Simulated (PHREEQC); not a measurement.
2.2 g of hydrous ferric oxide (600 m²/g; 0.2 weak and 0.005 strong sites per Fe, Dzombak-Morel constants, diffuse double layer) in 1 kg of water with 0.01 mol/kgw of an inert sodium salt and 0.00029 mol/kgw CuCl2, 0.0016 mol/kgw Na2HAsO4 and 0.0014 mol/kgw ZnSO4, at 25 °C; the pH is set by adding NaOH or the inert anion's acid. Oxygen alone is held at its pressure in air (log pO2 = -0.68). CO2 from the air is kept out. Nothing may precipitate in this run.

The numbers come from PHREEQC with the ion-association model, wateq4f.dat.

```
pH    Cu sorbed (%)  As sorbed (%)  S sorbed (%)
----  -------------  -------------  ------------
3               0.3          100.0          90.2
3.38            1.7          100.0          88.4
4.12           23.0          100.0          78.9
4.5            45.3          100.0          70.5
5.25           91.6          100.0          49.3
5.62           97.9          100.0          37.1
6.38           99.9          100.0          11.3
6.75          100.0          100.0           3.6
7.5           100.0           99.8           0.2
7.88          100.0           99.3           0.0
8.62          100.0           91.1           0.0
9             100.0           80.3           0.0
```

The database has no arsenate complexes of Cu, Zn. The database's constant for dissolved Cu(OH)2 is higher than later reviews accept. The oxide is taken as insoluble; below pH 4 it would dissolve.
